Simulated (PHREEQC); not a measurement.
Dissolve 0.06 mol/kgw MgCl2, 0.00092 mol/kgw NaHCO3 and 0.0001 mol/kgw KCl at 25 °C. Closed to the air; pH follows from the charge balance.

Equilibrium calculation in PHREEQC: ion-association model, wateq4f.dat.

```
quantity                   before     after
-----------------------  --------  --------
pH                           7.62      7.14
HCO3- (mol/kgw)          0.000693  0.000626
MgHCO3+ (mol/kgw)        0.000177  0.000211
CO2 (mol/kgw)             2.73e-5   6.48e-5
MgCO3 (mol/kgw)           1.95e-5   1.66e-5
MgOH+ (mol/kgw)           4.09e-6   4.35e-5
SI of Magnesite (MgCO3)     +0.36     +0.58
SI of Brucite (Mg(OH)2)     -3.29     -1.67
```

**Question.** Name the change that produced these shifts.
A) MgCl2 from 0.06 to 0.066 mol/kgw
B) temperature from 25 to 70 °C
C) NaHCO3 from 0.00092 to 0.00046 mol/kgw
D) KCl from 0.0001 to 0.00015 mol/kgw
E) MgCl2 from 0.06 to 0.012 mol/kgw

**Answer.** B, temperature from 25 to 70 °C

Precipitation was switched off in this run. Some of these states are supersaturated (in Magnesite (slow to form), for instance). At this temperature some constants are extrapolated from 25 °C, and those without enthalpy data are left unchanged.
